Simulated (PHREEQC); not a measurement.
PHREEQC input (ion-association model, phreeqc.dat):

```
SOLUTION 1
  temp 48
  units mol/kgw
  pH 7 charge
  N(5) 0.0027
  S(6) 0.22
  Cu(2) 0.22
  Cl 4.8e-05
  K 4.8e-05
END
```

Output:

```
Initial solution 1.

-----------------------------Solution composition------------------------------

	Elements           Molality       Moles

	Cl                4.800e-05   4.800e-05
	Cu(2)             2.200e-01   2.200e-01
	K                 4.800e-05   4.800e-05
	N(5)              2.700e-03   2.700e-03
	S(6)              2.200e-01   2.200e-01

----------------------------Description of solution----------------------------

                                       pH  =   3.361      Charge balance
                                       pe  =   4.000
    Specific Conductance (µS/cm,  48°C)  = 23006
                        Density (g/cm³)  =   1.02258
                               Volume (L)  =   1.01243
                        Activity of water  =   0.994
                 Ionic strength (mol/kgw)  =   4.082e-01
                       Mass of water (kg)  =   1.000e+00
                 Total alkalinity (eq/kg)  =  -2.700e-03
                       Temperature (°C)  =  48.00
                  Electrical balance (eq)  =   9.666e-10
 Percent error, 100*(Cat-|An|)/(Cat+|An|)  =   0.00
                               Iterations  =  10
                                  Total H  = 1.110152e+02
                                  Total O  = 5.639433e+01

----------------------------Distribution of species----------------------------

                                               Log       Log       Log    mole V
   Species          Molality    Activity  Molality  Activity     Gamma  cm³/mol

   H+              5.701e-04   4.356e-04    -3.244    -3.361    -0.117      0.00
   OH-             1.737e-10   1.108e-10    -9.760    -9.955    -0.195     -2.63
   H2O             5.551e+01   9.945e-01     1.744    -0.002     0.000     18.22
Cl            4.800e-05
   Cl-             4.009e-05   2.618e-05    -4.397    -4.582    -0.185     18.92
   CuCl+           7.906e-06   5.176e-06    -5.102    -5.286    -0.184     -2.73
   CuCl2           8.344e-11   9.166e-11   -10.079   -10.038     0.041     51.04
   CuCl3-          1.898e-17   1.243e-17   -16.722   -16.906    -0.184     (0)
   CuCl4-2         1.222e-23   2.673e-24   -22.913   -23.573    -0.660     (0)
Cu(2)         2.200e-01
   CuSO4           1.176e-01   1.291e-01    -0.930    -0.889     0.041     15.24
   Cu+2            1.024e-01   2.583e-02    -0.990    -1.588    -0.598    -25.72
   CuCl+           7.906e-06   5.176e-06    -5.102    -5.286    -0.184     -2.73
   Cu2(OH)2+2      4.702e-06   1.267e-06    -5.328    -5.897    -0.569     (0)
   CuOH+           9.005e-07   5.896e-07    -6.046    -6.229    -0.184     (0)
   Cu(OH)2         2.560e-09   2.812e-09    -8.592    -8.551     0.041     (0)
   CuCl2           8.344e-11   9.166e-11   -10.079   -10.038     0.041     51.04
   CuCl3-          1.898e-17   1.243e-17   -16.722   -16.906    -0.184     (0)
   Cu(OH)3-        5.369e-19   3.869e-19   -18.270   -18.412    -0.142     (0)
   CuCl4-2         1.222e-23   2.673e-24   -22.913   -23.573    -0.660     (0)
   Cu(OH)4-2       6.539e-28   1.762e-28   -27.185   -27.754    -0.569     (0)
H(0)          1.977e-18
   H2              9.886e-19   1.086e-18   -18.005   -17.964     0.041     28.59
K             4.800e-05
   K+              3.997e-05   2.587e-05    -4.398    -4.587    -0.189     10.07
   KSO4-           8.030e-06   5.575e-06    -5.095    -5.254    -0.158     35.05
N(5)          2.700e-03
   NO3-            2.700e-03   1.673e-03    -2.569    -2.776    -0.208     31.70
O(0)          0.000e+00
   O2              0.000e+00   0.000e+00   -49.606   -49.565     0.041     31.83
S(6)          2.200e-01
   CuSO4           1.176e-01   1.291e-01    -0.930    -0.889     0.041     15.24
   SO4-2           1.003e-01   2.113e-02    -0.999    -1.675    -0.676     18.88
   HSO4-           2.140e-03   1.542e-03    -2.670    -2.812    -0.142     41.88
   KSO4-           8.030e-06   5.575e-06    -5.095    -5.254    -0.158     35.05

------------------------------Saturation indices-------------------------------

  Phase               SI** log IAP   log K(321 K,   1 atm)

  H2(g)           -14.83    -17.96   -3.14  H2
  H2O(g)           -0.96     -0.00    0.96  H2O
  O2(g)           -46.54    -49.57   -3.02  O2
  Sylvite         -10.18     -9.17    1.01  KCl

**For a gas, SI = log10(fugacity). Fugacity = pressure * phi / 1 atm.
  For ideal gases, phi = 1.
```

No solid was allowed to form. Complexes and solids missing from the database can't appear. Constants without temperature data keep their 25 °C values here. Rows of some solids may be left out of the saturation table. The pe isn't typed and stays at its default of 4, so the indices of metals, sulfur and redox gases mean little. Solids whose constants lack an enthalpy keep their 25 °C log K in the table.
